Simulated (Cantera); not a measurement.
## Reactions in the system H-I-Mg-O

Standard-state values (1 bar) from the NASA 1993 polynomials, evaluated with Cantera. Values are per mole of reaction as written; species without (g) are pure solids or liquids, kept so even where they would boil at 1 bar.

O3(g) + 6 HI(g) + 3 Mg = 3 MgI2 + 3 H2O(g)

| T (K) | ΔH° (kJ) | ΔS° (J/K) | ΔG° (kJ) | log10 K | condensed phases |
|---|---|---|---|---|---|
| 300 | -2126.2 | -620.4 | -1940.1 | 337.80 | Mg(s), MgI2(s) |
| 425 | -2121.4 | -607.0 | -1863.5 | 229.02 | Mg(s), MgI2(s) |
| 575 | -2115.3 | -594.7 | -1773.4 | 161.09 | Mg(s), MgI2(s) |
| 725 | -2109.2 | -585.3 | -1684.9 | 121.39 | Mg(s), MgI2(s) |
| 875 | -2103.5 | -578.1 | -1597.7 | 95.37 | Mg(s), MgI2(s) |
| 1025 | -2031.5 | -498.8 | -1520.3 | 77.47 | Mg(l), MgI2(l) |
